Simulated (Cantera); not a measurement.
A Cantera script and its output.

```python
import numpy as np
import cantera as ct

gas = ct.Solution("gri30.yaml")
gas.TPX = 1625, 330000, {'CH4': 1, 'CO2': 0.53, 'H2': 0.15, 'N2': 0.011}
reactor = ct.IdealGasConstPressureReactor(gas, energy="off", clone=False)
net = ct.ReactorNet([reactor])
net.rtol, net.atol = 1e-08, 1e-18
show = ['CH4', 'CO2', 'H2', 'OH', 'HO2', 'H', 'C2H4']
times = np.geomspace(0.0002, 100, 15)

steps = ct.SolutionArray(gas, extra=["t"])
rows = []
print(f"{'t/s':>10s}{'T/K':>9s}{'P/Pa':>11s}" + "".join(f"{s:>11s}" for s in show))
for t in times:
    while net.time < t:
        t_next = net.step()
        steps.append(gas.state, t=t_next)
    rows.append([np.interp(t, steps.t, y) for y in (steps.T, steps.P, *steps(*show).X.T)])
    print(f"{t:10.3e}{rows[-1][0]:9.1f}{rows[-1][1]:11.4g}" + "".join(f"{x:11.3e}" for x in rows[-1][2:]))
rate = np.gradient(steps.T, steps.t)
print("integrator steps:", len(steps.t))
if steps.T.max() > steps.T[0] + 200:
    print(f"time of steepest temperature rise: {steps.t[rate.argmax()]:.4e} s")
gas.TPX = 1625, 330000, {'CH4': 1, 'CO2': 0.53, 'H2': 0.15, 'N2': 0.011}
gas.equilibrate("TP")
print(f"equilibrium (TP): T = {gas.T:.1f} K  " + "  ".join(f"{s} {gas[s].X[0]:.3e}" for s in show))
```

Output:

```
       t/s      T/K       P/Pa        CH4        CO2         H2         OH        HO2          H       C2H4
 2.000e-04   1625.0    3.3e+05  5.865e-01  3.129e-01  9.119e-02  1.945e-08  2.278e-15  4.070e-06  6.346e-04
 5.106e-04   1625.0    3.3e+05  5.773e-01  3.113e-01  9.704e-02  2.607e-08  2.735e-15  5.242e-06  2.982e-03
 1.304e-03   1625.0    3.3e+05  5.516e-01  3.054e-01  1.157e-01  3.536e-08  3.642e-15  6.461e-06  8.772e-03
 3.328e-03   1625.0    3.3e+05  4.923e-01  2.885e-01  1.615e-01  5.483e-08  5.760e-15  8.514e-06  1.288e-02
 8.498e-03   1625.0    3.3e+05  3.889e-01  2.497e-01  2.371e-01  9.942e-08  9.896e-15  1.190e-05  1.130e-02
 2.170e-02   1625.0    3.3e+05  2.562e-01  1.774e-01  3.100e-01  1.977e-07  1.423e-14  1.594e-05  1.172e-02
 5.539e-02   1625.0    3.3e+05  1.365e-01  7.992e-02  3.458e-01  3.614e-07  1.153e-14  1.999e-05  1.382e-02
 1.414e-01   1625.0    3.3e+05  8.069e-02  3.089e-02  3.734e-01  4.248e-07  6.247e-15  2.364e-05  1.482e-02
 3.611e-01   1625.0    3.3e+05  7.543e-02  2.376e-02  4.077e-01  3.275e-07  3.457e-15  2.507e-05  1.374e-02
 9.218e-01   1625.0    3.3e+05  7.421e-02  1.629e-02  4.500e-01  2.003e-07  1.277e-15  2.626e-05  1.148e-02
 2.354e+00   1625.0    3.3e+05  7.026e-02  8.117e-03  4.926e-01  9.143e-08  2.625e-16  2.744e-05  8.922e-03
 6.009e+00   1625.0    3.3e+05  6.557e-02  2.334e-03  5.224e-01  2.506e-08  1.951e-17  2.826e-05  7.056e-03
 1.534e+01   1625.0    3.3e+05  6.335e-02  1.853e-04  5.337e-01  1.960e-09  1.189e-19  2.857e-05  6.353e-03
 3.917e+01   1625.0    3.3e+05  6.315e-02  2.477e-06  5.347e-01  2.629e-11  2.281e-23  2.860e-05  6.293e-03
 1.000e+02   1625.0    3.3e+05  6.314e-02  2.089e-06  5.347e-01  2.219e-11  1.646e-23  2.860e-05  6.293e-03
integrator steps: 1717
equilibrium (TP): T = 1625.0 K  CH4 6.214e-02  CO2 2.154e-06  H2 5.357e-01  OH 2.293e-11  HO2 1.754e-23  H 2.863e-05  C2H4 6.073e-03
```

Model: GRI-Mech 3.0 (53 species, 325 reactions), integrated in Cantera. GRI-Mech 3.0 stops at C3 and has no aromatics, soot or wall deposition, so with more carbon than oxygen in the feed, carbon stays in small species such as C2H2 where larger ones or solid carbon would form.
